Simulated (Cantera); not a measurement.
An adiabatic, constant-pressure homogeneous reactor starts with C2H4 : O2 : N2 = 1 : 4.76 : 17.9 (molar parts), equivalence ratio 0.63, at 1700 K and 190000 Pa. Integrator tolerance rtol = 1e-08.

Computed with Cantera and GRI-Mech 3.0 (53 species, 325 reactions). GRI-Mech 3.0 was tuned for natural gas; its chemistry of ethylene as a main component is partial and can be far from experiment.

What does this change do: pressure from 190000 Pa to 79000 Pa?


| quantity | before | after |
|---|---|---|
| time of steepest temperature rise | 10.6 µs | 24.3 µs |
| temperature at 0.300 s | 2748 K | 2695 K |
| equilibrium temperature | 2748 K | 2695 K |
| x(C2H4) at 0.300 s | <1e-12 (gas-phase equilibrium <1e-12) | <1e-12 (gas-phase equilibrium <1e-12) |
| x(O2) at 0.300 s | 0.0681 (gas-phase equilibrium 0.0681) | 0.0693 (gas-phase equilibrium 0.0693) |
| x(NO) at 0.300 s | 0.0188 (gas-phase equilibrium 0.0188) | 0.0175 (gas-phase equilibrium 0.0175) |
| x(N2O) at 0.300 s | 1.39e-6 (gas-phase equilibrium 1.39e-6) | 8.33e-7 (gas-phase equilibrium 8.33e-7) |
| x(OH) at 0.300 s | 0.0157 (gas-phase equilibrium 0.0157) | 0.0168 (gas-phase equilibrium 0.0168) |
| x(CH2CO) at 0.300 s | <1e-12 (gas-phase equilibrium <1e-12) | <1e-12 (gas-phase equilibrium <1e-12) |
